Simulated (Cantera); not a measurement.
Reactions in the system Cl-Cs-H-N

Source: NASA polynomial tables (part measured, part estimated), evaluated in Cantera. Values are per mole of reaction as written; species without (g) are pure solids or liquids, kept so even where they would boil at 1 bar.

4 NH₃(g) + 3 CsCl ⇌ 3 Cs(g) + 3 NH₄Cl + N(g)

| T (K) | ΔH° (kJ) | ΔS° (J/K) | ΔG° (kJ) | log10 K |
|---|---|---|---|---|
| 350 | 1273.5 | -101.4 | 1309.0 | -195.35 |
| 375 | 1275.0 | -97.1 | 1311.4 | -182.67 |
| 400 | 1276.8 | -92.6 | 1313.8 | -171.56 |
| 425 | 1278.7 | -87.9 | 1316.1 | -161.75 |
| 450 | 1280.8 | -83.1 | 1318.2 | -153.01 |
| 475 | 1293.6 | -55.2 | 1319.8 | -145.13 |
| 500 | 1293.9 | -54.5 | 1321.2 | -138.02 |
| 525 | 1294.4 | -53.6 | 1322.5 | -131.58 |
| 550 | 1294.9 | -52.6 | 1323.8 | -125.73 |
| 575 | 1295.5 | -51.5 | 1325.2 | -120.38 |
| 600 | 1296.2 | -50.4 | 1326.4 | -115.47 |
